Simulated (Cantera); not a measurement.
A perfectly stirred reactor is fed with CH₂O : O₂ : N₂ = 0.0049 : 0.032 : 1 (molar parts), equivalence ratio 0.15, at 220000 Pa; it is held at 1250 K, and followed from long to short residence time.

Cantera simulation using GRI-Mech 3.0 (53 species, 325 reactions); the numbers are that mechanism's predictions, not measurements.

One state of this run: x CH₂O = 0.000326; x O₂ = 0.0284; x C₂H₂ = <1e-12; x H₂O₂ = 9.25e-6; x C₂H₆ = <1e-12. x: mole fraction; the columns are a selection and need not sum to one.

### Question
Which value of τ (s) does it belong to?
A) 0.097
B) 0.053
C) 0.029
D) 0.0046

### Answer
D, 0.0046
